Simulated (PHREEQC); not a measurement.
PHREEQC input (ion-association model, wateq4f.dat):

```
SOLUTION 1
  temp 20
  units mol/kgw
  pH 7 charge
  S(6) 0.0189
  Al 0.0126
  Cl 0.0007
  Ni 0.00022
  F 0.0054
  Na 0.00566
  C(4) 1 CO2(g) -2
END
```

Output (species under 1e-12 mol/kgw left out):

```
Initial solution 1.

-----------------------------Solution composition------------------------------

	Elements           Molality       Moles

	Al                1.260e-02   1.260e-02
	C(4)              3.917e-04   3.917e-04  Equilibrium with CO2(g)
	Cl                7.000e-04   7.000e-04
	F                 5.400e-03   5.400e-03
	Na                5.660e-03   5.660e-03
	Ni                2.200e-04   2.200e-04
	S(6)              1.890e-02   1.890e-02

----------------------------Description of solution----------------------------

                                       pH  =   4.267      Charge balance
                                       pe  =   4.000
                        Activity of water  =   0.999
                 Ionic strength (mol/kgw)  =   4.243e-02
                       Mass of water (kg)  =   1.000e+00
                 Total alkalinity (eq/kg)  =  -3.929e-16
                       Total CO2 (mol/kg)  =   3.917e-04
                       Temperature (°C)  =  20.00
                  Electrical balance (eq)  =  -1.443e-15
 Percent error, 100*(Cat-|An|)/(Cat+|An|)  =  -0.00
                               Iterations  =  16
                                  Total H  = 1.110126e+02
                                  Total O  = 5.558269e+01

----------------------------Distribution of species----------------------------

                                               Log       Log       Log    mole V
   Species          Molality    Activity  Molality  Activity     Gamma  cm³/mol

   H+              6.278e-05   5.408e-05    -4.202    -4.267    -0.065      0.00
   OH-             1.524e-10   1.255e-10    -9.817    -9.901    -0.084     (0)
   H2O             5.551e+01   9.995e-01     1.744    -0.000     0.000     18.05
Al            1.260e-02
   AlSO4+          5.756e-03   4.789e-03    -2.240    -2.320    -0.080     (0)
   AlF+2           3.903e-03   1.932e-03    -2.409    -2.714    -0.305     (0)
   Al+3            1.159e-03   3.025e-04    -2.936    -3.519    -0.583     (0)
   Al(SO4)2-       9.506e-04   7.908e-04    -3.022    -3.102    -0.080     (0)
   AlF2+           7.403e-04   6.209e-04    -3.131    -3.207    -0.076     (0)
   AlOH+2          8.078e-05   3.998e-05    -4.093    -4.398    -0.305     (0)
   AlF3            5.070e-06   5.120e-06    -5.295    -5.291     0.004     (0)
   Al(OH)2+        4.405e-06   3.694e-06    -5.356    -5.432    -0.076     (0)
   AlHSO4+2        4.603e-08   2.204e-08    -7.337    -7.657    -0.320     (0)
   Al(OH)3         6.810e-09   6.877e-09    -8.167    -8.163     0.004     (0)
   AlF4-           1.611e-09   1.341e-09    -8.793    -8.873    -0.080     (0)
   Al(OH)4-        2.710e-10   2.254e-10    -9.567    -9.647    -0.080     (0)
C(4)          3.917e-04
   CO2             3.881e-04   3.919e-04    -3.411    -3.407     0.004     (0)
   HCO3-           3.584e-06   3.006e-06    -5.446    -5.522    -0.076     (0)
   NiHCO3+         3.564e-08   2.965e-08    -7.448    -7.528    -0.080     (0)
   NaHCO3          7.704e-09   7.779e-09    -8.113    -8.109     0.004     (0)
   NiCO3           1.228e-09   1.240e-09    -8.911    -8.907     0.004     (0)
   CO3-2           4.730e-12   2.341e-12   -11.325   -11.631    -0.305     (0)
Cl            7.000e-04
   Cl-             6.999e-04   5.773e-04    -3.155    -3.239    -0.084     (0)
   NiCl+           1.245e-07   1.036e-07    -6.905    -6.985    -0.080     (0)
   NiCl2           2.150e-10   2.171e-10    -9.668    -9.663     0.004     (0)
F             5.400e-03
   AlF+2           3.903e-03   1.932e-03    -2.409    -2.714    -0.305     (0)
   AlF2+           7.403e-04   6.209e-04    -3.131    -3.207    -0.076     (0)
   AlF3            5.070e-06   5.120e-06    -5.295    -5.291     0.004     (0)
   F-              7.994e-07   6.584e-07    -6.097    -6.182    -0.084     (0)
   HF              4.837e-08   4.885e-08    -7.315    -7.311     0.004     (0)
   NaF             1.726e-09   1.743e-09    -8.763    -8.759     0.004     (0)
   AlF4-           1.611e-09   1.341e-09    -8.793    -8.873    -0.080     (0)
   NiF+            1.128e-09   9.385e-10    -8.948    -9.028    -0.080     (0)
Na            5.660e-03
   Na+             5.518e-03   4.602e-03    -2.258    -2.337    -0.079     (0)
   NaSO4-          1.423e-04   1.194e-04    -3.847    -3.923    -0.076     (0)
   NaHCO3          7.704e-09   7.779e-09    -8.113    -8.109     0.004     (0)
   NaF             1.726e-09   1.743e-09    -8.763    -8.759     0.004     (0)
Ni            2.200e-04
   Ni+2            1.492e-04   7.144e-05    -3.826    -4.146    -0.320     (0)
   NiSO4           7.060e-05   7.129e-05    -4.151    -4.147     0.004     (0)
   NiCl+           1.245e-07   1.036e-07    -6.905    -6.985    -0.080     (0)
   Ni(SO4)2-2      4.466e-08   2.139e-08    -7.350    -7.670    -0.320     (0)
   NiHCO3+         3.564e-08   2.965e-08    -7.448    -7.528    -0.080     (0)
   NiCO3           1.228e-09   1.240e-09    -8.911    -8.907     0.004     (0)
   NiF+            1.128e-09   9.385e-10    -8.948    -9.028    -0.080     (0)
   NiCl2           2.150e-10   2.171e-10    -9.668    -9.663     0.004     (0)
   NiOH+           1.533e-10   1.275e-10    -9.815    -9.895    -0.080     (0)
S(6)          1.890e-02
   SO4-2           1.100e-02   5.347e-03    -1.959    -2.272    -0.313     (0)
   AlSO4+          5.756e-03   4.789e-03    -2.240    -2.320    -0.080     (0)
   Al(SO4)2-       9.506e-04   7.908e-04    -3.022    -3.102    -0.080     (0)
   NaSO4-          1.423e-04   1.194e-04    -3.847    -3.923    -0.076     (0)
   NiSO4           7.060e-05   7.129e-05    -4.151    -4.147     0.004     (0)
   HSO4-           3.036e-05   2.526e-05    -4.518    -4.598    -0.080     (0)
   AlHSO4+2        4.603e-08   2.204e-08    -7.337    -7.657    -0.320     (0)
   Ni(SO4)2-2      4.466e-08   2.139e-08    -7.350    -7.670    -0.320     (0)

------------------------------Saturation indices-------------------------------

  Phase               SI** log IAP   log K(293 K,   1 atm)

  Al(OH)3(a)       -1.85      9.28   11.13  Al(OH)3
  Basaluminite      3.62     26.32   22.70  Al4(OH)10SO4
  Boehmite          0.35      9.28    8.94  AlOOH
  Bunsenite        -8.36      4.39   12.75  NiO
  CO2(g)           -2.00     -3.41   -1.41  CO2
  Diaspore          2.09      9.28    7.19  AlOOH
  Gibbsite          0.89      9.28    8.40  Al(OH)3
  H2(g)           -16.53    -19.66   -3.13  H2
  H2O(g)           -1.64     -0.00    1.64  H2O
  Halite           -7.15     -5.58    1.57  NaCl
  Jurbanite         1.71     -1.52   -3.23  AlOHSO4
  Mirabilite       -5.60     -6.95   -1.35  Na2SO4:10H2O
  Morenosite       -4.02     -6.42   -2.40  NiSO4:7H2O
  Nahcolite        -7.26     -7.86   -0.59  NaHCO3
  Natron          -14.80    -16.31   -1.51  Na2CO3:10H2O
  Ni(OH)2          -6.03      4.39   10.42  Ni(OH)2
  Ni4(OH)6SO4     -25.26      6.74   32.00  Ni4(OH)6SO4
  O2(g)           -51.84    -54.70   -2.85  O2
  Retgersite       -4.37     -6.42   -2.05  NiSO4:6H2O
  Thenardite       -6.77     -6.95   -0.17  Na2SO4
  Thermonatrite   -16.46    -16.30    0.16  Na2CO3:H2O
  Trona           -23.59    -24.16   -0.57  NaHCO3:Na2CO3:2H2O

**For a gas, SI = log10(fugacity). Fugacity = pressure * phi / 1 atm.
  For ideal gases, phi = 1.
```

Precipitation was switched off in this run. Examples of supersaturated solids here: Basaluminite, Gibbsite (slow to form). Others may be too. Fluoro complexes past AlF4- and FeF3 are missing from the database. Rows of some solids may be left out of the saturation table. The pe isn't typed and stays at its default of 4, so the indices of metals, sulfur and redox gases mean little.
